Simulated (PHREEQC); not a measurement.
PHREEQC input (ion-association model, wateq4f.dat):

```
SOLUTION 1
  temp 25
  units mmol/kgw
  pH 7 charge
  F 211
  Si 32
  B 8.2
END
```

Output (species under 1e-08 mol/kgw left out):

```
Initial solution 1.

-----------------------------Solution composition------------------------------

	Elements           Molality       Moles

	B                 8.200e-03   8.200e-03
	F                 2.110e-01   2.110e-01
	Si                3.200e-02   3.200e-02

----------------------------Description of solution----------------------------

                                       pH  =   1.262      Charge balance
                                       pe  =   4.000
                        Activity of water  =   0.998
                 Ionic strength (mol/kgw)  =   9.624e-02
                       Mass of water (kg)  =   1.000e+00
                 Total alkalinity (eq/kg)  =  -2.110e-01
                       Temperature (°C)  =  25.00
                  Electrical balance (eq)  =  -3.144e-11
 Percent error, 100*(Cat-|An|)/(Cat+|An|)  =  -0.00
                               Iterations  =   9
                                  Total H  = 1.111008e+02
                                  Total O  = 5.552121e+01

----------------------------Distribution of species----------------------------

                                               Log       Log       Log    mole V
   Species          Molality    Activity  Molality  Activity     Gamma  cm³/mol

   H+              6.617e-02   5.472e-02    -1.179    -1.262    -0.083      0.00
   H2O             5.551e+01   9.981e-01     1.744    -0.001     0.000     18.07
B             8.200e-03
   BF4-            5.564e-03   4.162e-03    -2.255    -2.381    -0.126     (0)
   H3BO3           2.293e-03   2.345e-03    -2.640    -2.630     0.010     (0)
   BF3OH-          2.873e-04   2.149e-04    -3.542    -3.668    -0.126     (0)
   BF2(OH)2-       5.512e-05   4.123e-05    -4.259    -4.385    -0.126     (0)
   BF(OH)3-        1.082e-07   8.095e-08    -6.966    -7.092    -0.126     (0)
F             2.110e-01
   SiF6-2          3.007e-02   1.145e-02    -1.522    -1.941    -0.419     (0)
   HF              6.960e-03   7.115e-03    -2.157    -2.148     0.010     (0)
   BF4-            5.564e-03   4.162e-03    -2.255    -2.381    -0.126     (0)
   BF3OH-          2.873e-04   2.149e-04    -3.542    -3.668    -0.126     (0)
   H2F2            1.291e-04   1.319e-04    -3.889    -3.880     0.010     (0)
   F-              1.134e-04   8.671e-05    -3.945    -4.062    -0.117     (0)
   BF2(OH)2-       5.512e-05   4.123e-05    -4.259    -4.385    -0.126     (0)
   HF2-            3.097e-06   2.367e-06    -5.509    -5.626    -0.117     (0)
   BF(OH)3-        1.082e-07   8.095e-08    -6.966    -7.092    -0.126     (0)
Si            3.200e-02
   SiF6-2          3.007e-02   1.145e-02    -1.522    -1.941    -0.419     (0)
   H4SiO4          1.928e-03   1.971e-03    -2.715    -2.705     0.010     (0)

------------------------------Saturation indices-------------------------------

  Phase               SI** log IAP   log K(298 K,   1 atm)

  Chalcedony        0.85     -2.70   -3.55  SiO2
  Cristobalite      0.88     -2.70   -3.59  SiO2
  H2(g)           -10.52    -13.67   -3.15  H2
  H2O(g)           -1.51     -0.00    1.51  H2O
  O2(g)           -62.14    -65.03   -2.89  O2
  Quartz            1.28     -2.70   -3.98  SiO2
  Silicagel         0.31     -2.70   -3.02  SiO2
  SiO2(a)           0.01     -2.70   -2.71  SiO2

**For a gas, SI = log10(fugacity). Fugacity = pressure * phi / 1 atm.
  For ideal gases, phi = 1.
```

No solid was allowed to form. The solution is supersaturated, for example in Quartz (slow to form), Chalcedony (slow to form), so a real one may precipitate; this is no full list. SiF6-2 is the database's only silicon fluoride. Real BF4- forms and hydrolyses slowly; the run takes it at equilibrium. Rows of some solids may be left out of the saturation table. The pe isn't typed and stays at its default of 4, so the indices of metals, sulfur and redox gases mean little.
